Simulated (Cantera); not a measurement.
Predominance diagram of Ti at 875 K against the partial pressures of O2 and N2 (log10, bar). Source: NASA polynomial tables (part measured, part estimated), evaluated in Cantera. Candidates: Ti(α), TiN(s), TiO(s), TiO2(rutile), Ti2O3(s), Ti3O5(s), Ti4O7(s). Only these pure phases compete in this equilibrium. TiN, TiO: taken at fixed stoichiometry. Not in the tables: Magnéli phases beyond Ti4O7, Ti2N.

```
log p(N2) \ log p(O2)
        columns: -49, -46.4, -43.7, -41.1, -38.5, -35.8, -33.2, -30.6, -27.9, -25.3, -22.7, -20.1, -17.4, -14.8, -12.2, -9.5, -6.9, -4.3, -1.6, 1
      0  A A A A A A A B B B B B B B B B B B B B
   -2.6  A A A A A A A B B B B B B B B B B B B B
   -5.2  A A A A A A B B B B B B B B B B B B B B
   -7.9  A A A A A C B B B B B B B B B B B B B B
  -10.5  A A A A A C B B B B B B B B B B B B B B
  -13.1  A A A A D C B B B B B B B B B B B B B B
  -15.8  A A A A D C B B B B B B B B B B B B B B
  -18.4  A A A D D C B B B B B B B B B B B B B B
    -21  A A E D D C B B B B B B B B B B B B B B
```

A: TiN(s); B: TiO2(rutile); C: Ti4O7(s); D: Ti2O3(s); E: TiO(s).
